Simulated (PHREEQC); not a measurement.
Model water analysis in mg/kgw, 95 °C, pH 7.63, pe 8.8:

```csv
constituent,mg/kgw
Na,2200
K,1910
Ca,397
Mg,80.9
Cl,5530
S(6) as SO4,711
Alkalinity as HCO3,82.8
Ni,27.5
Br,3.45
```

Valence states are taken as typed.

Equilibrium calculation in PHREEQC: ion-association model, wateq4f.dat.

Q: Give the saturation index SI = log(IAP/K) of Halite (NaCl), Gypsum (CaSO4:2H2O), before anything precipitates. Which could form?

A: Halite -3.85; Gypsum -0.76. All of them are undersaturated. (pH 7.63.)

Constants without temperature data keep their 25 °C values here. The database's nickel carbonate constants are estimates that later reviews lower a good deal.
